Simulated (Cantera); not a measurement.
Mixture: 4.10 % C2H4, 20.1 % O2, 75.8 % N2, equivalence ratio 0.61, at 1.00 bar, adiabatic and at constant pressure. Ignition delay is the time to a rise of 400 K.

Model: GRI-Mech 3.0 (53 species, 325 reactions), integrated in Cantera. GRI-Mech 3.0 was tuned for natural gas; its chemistry of ethylene as a main component is partial and can be far from experiment.

### Question
Predict: delay at 1125 K; delay at 1275 K; delay at 1425 K; delay at 1575 K; delay at 1725 K; apparent activation energy between 1575 and 1725 K.

### Answer
```json
{
 "delay at 1125 K": "2.39 ms",
 "delay at 1275 K": "0.143 ms",
 "delay at 1425 K": "54.4 µs",
 "delay at 1575 K": "29.2 µs",
 "delay at 1725 K": "18.1 µs",
 "apparent activation energy between 1575 and 1725 K": "72 kJ/mol"
}
```
